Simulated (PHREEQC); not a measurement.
HCl is added in steps, without added water, to 1 kg of water holding 0.0023 mol KI and 0.0011 mol Na2B4O7, at 25 °C. Oxygen alone is held at its pressure in air (log pO2 = -0.68). No CO2 enters from the air. Only these solids could form: Halite.

Base run: PHREEQC, ion-association model, wateq4f.dat. Each further column changes one thing. The table gives H2BO3- (mol/kgw).

```json
[
 {"HCl added (mol)": "0", "base": "0.00218", "KI replaced by K2SiO3 at the same molality": "0.00425", "Na2B4O7 from 0.0011 to 0.00121 mol/kgw": "0.00240", "Na2B4O7 from 0.0011 to 0.00022 mol/kgw": "0.000424", "no solid may form": "0.00218"},
 {"HCl added (mol)": "0.00175", "base": "0.000448", "KI replaced by K2SiO3 at the same molality": "0.00367", "Na2B4O7 from 0.0011 to 0.00121 mol/kgw": "0.000667", "Na2B4O7 from 0.0011 to 0.00022 mol/kgw": "4.42e-10", "no solid may form": "0.000448"},
 {"HCl added (mol)": "0.004375", "base": "1.38e-9", "KI replaced by K2SiO3 at the same molality": "0.00201", "Na2B4O7 from 0.0011 to 0.00121 mol/kgw": "1.69e-9", "Na2B4O7 from 0.0011 to 0.00022 mol/kgw": "1.52e-10", "no solid may form": "1.38e-9"},
 {"HCl added (mol)": "0.006125", "base": "7.78e-10", "KI replaced by K2SiO3 at the same molality": "0.000595", "Na2B4O7 from 0.0011 to 0.00121 mol/kgw": "9.06e-10", "Na2B4O7 from 0.0011 to 0.00022 mol/kgw": "1.07e-10", "no solid may form": "7.78e-10"},
 {"HCl added (mol)": "0.00875", "base": "4.77e-10", "KI replaced by K2SiO3 at the same molality": "1.57e-9", "Na2B4O7 from 0.0011 to 0.00121 mol/kgw": "?", "Na2B4O7 from 0.0011 to 0.00022 mol/kgw": "7.52e-11", "no solid may form": "4.77e-10"},
 {"HCl added (mol)": "0.0105", "base": "3.82e-10", "KI replaced by K2SiO3 at the same molality": "8.41e-10", "Na2B4O7 from 0.0011 to 0.00121 mol/kgw": "4.31e-10", "Na2B4O7 from 0.0011 to 0.00022 mol/kgw": "6.30e-11", "no solid may form": "3.82e-10"},
 {"HCl added (mol)": "0.01312", "base": "2.95e-10", "KI replaced by K2SiO3 at the same molality": "5.02e-10", "Na2B4O7 from 0.0011 to 0.00121 mol/kgw": "3.32e-10", "Na2B4O7 from 0.0011 to 0.00022 mol/kgw": "5.09e-11", "no solid may form": "2.95e-10"},
 {"HCl added (mol)": "0.01487", "base": "2.57e-10", "KI replaced by K2SiO3 at the same molality": "3.98e-10", "Na2B4O7 from 0.0011 to 0.00121 mol/kgw": "2.88e-10", "Na2B4O7 from 0.0011 to 0.00022 mol/kgw": "?", "no solid may form": "2.57e-10"},
 {"HCl added (mol)": "0.0175", "base": "2.17e-10", "KI replaced by K2SiO3 at the same molality": "3.06e-10", "Na2B4O7 from 0.0011 to 0.00121 mol/kgw": "2.42e-10", "Na2B4O7 from 0.0011 to 0.00022 mol/kgw": "3.89e-11", "no solid may form": "2.17e-10"},
 {"HCl added (mol)": "0.01925", "base": "1.96e-10", "KI replaced by K2SiO3 at the same molality": "2.65e-10", "Na2B4O7 from 0.0011 to 0.00121 mol/kgw": "2.19e-10", "Na2B4O7 from 0.0011 to 0.00022 mol/kgw": "3.56e-11", "no solid may form": "1.96e-10"},
 {"HCl added (mol)": "0.02187", "base": "1.72e-10", "KI replaced by K2SiO3 at the same molality": "2.22e-10", "Na2B4O7 from 0.0011 to 0.00121 mol/kgw": "1.92e-10", "Na2B4O7 from 0.0011 to 0.00022 mol/kgw": "3.17e-11", "no solid may form": "1.72e-10"},
 {"HCl added (mol)": "0.02363", "base": "1.60e-10", "KI replaced by K2SiO3 at the same molality": "2.01e-10", "Na2B4O7 from 0.0011 to 0.00121 mol/kgw": "?", "Na2B4O7 from 0.0011 to 0.00022 mol/kgw": "2.95e-11", "no solid may form": "1.60e-10"},
 {"HCl added (mol)": "0.02625", "base": "1.44e-10", "KI replaced by K2SiO3 at the same molality": "1.76e-10", "Na2B4O7 from 0.0011 to 0.00121 mol/kgw": "1.60e-10", "Na2B4O7 from 0.0011 to 0.00022 mol/kgw": "?", "no solid may form": "1.44e-10"},
 {"HCl added (mol)": "0.028", "base": "1.35e-10", "KI replaced by K2SiO3 at the same molality": "?", "Na2B4O7 from 0.0011 to 0.00121 mol/kgw": "?", "Na2B4O7 from 0.0011 to 0.00022 mol/kgw": "?", "no solid may form": "1.35e-10"}
]
```

Question: Fill in the missing entries.

Answer: 
- 0.00875, Na2B4O7 from 0.0011 to 0.00121 mol/kgw: 5.43e-10
- 0.01487, Na2B4O7 from 0.0011 to 0.00022 mol/kgw: 4.52e-11
- 0.02363, Na2B4O7 from 0.0011 to 0.00121 mol/kgw: 1.77e-10
- 0.02625, Na2B4O7 from 0.0011 to 0.00022 mol/kgw: 2.68e-11
- 0.028, KI replaced by K2SiO3 at the same molality: 1.63e-10
- 0.028, Na2B4O7 from 0.0011 to 0.00121 mol/kgw: 1.50e-10
- 0.028, Na2B4O7 from 0.0011 to 0.00022 mol/kgw: 2.53e-11

 Solids allowed in the column 'KI replaced by K2SiO3 at the same molality': SiO2(a), Halite.
